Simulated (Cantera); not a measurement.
## Equilibrium for silicon etching in halogen gases: Si + HBr

A closed system holds: 1 mol Si, a varied amount of HBr, at 900 °C and 13.3 mbar.

These are equilibrium values from Cantera (NASA tables, ideal gas, pure condensed phases), not measurements of a reactor. Candidate condensed phases: Br2, Si; 19 gas species. The tables' values for SiBr3 are old estimates; treat these amounts as uncertain. Kinetics and transport are ignored.

From 1.7 mol HBr to 2.6 mol HBr the condensed part is Si(s). From 3.9 mol HBr to 21 mol HBr nothing is condensed. The main Si-bearing gas is SiBr4 throughout.

```csv
n(HBr) (mol),x HBr,x H2,x SiBr4,x SiBr2,x SiBr3,n Si(s)
1.7,0.176,0.512,0.193,0.0950,0.0152,0.562
2.6,0.176,0.512,0.193,0.0950,0.0152,0.330
3.9,0.178,0.512,0.194,0.0930,0.0151,0
6,0.424,0.379,0.179,0.0112,0.00504,0
9.1,0.634,0.243,0.118,0.00213,0.00179,0
14,0.769,0.153,0.0753,0.000579,0.000743,0
21,0.849,0.100,0.0493,0.000204,0.000357,0
```
x: gas mole fraction; n: condensed amount in mol.
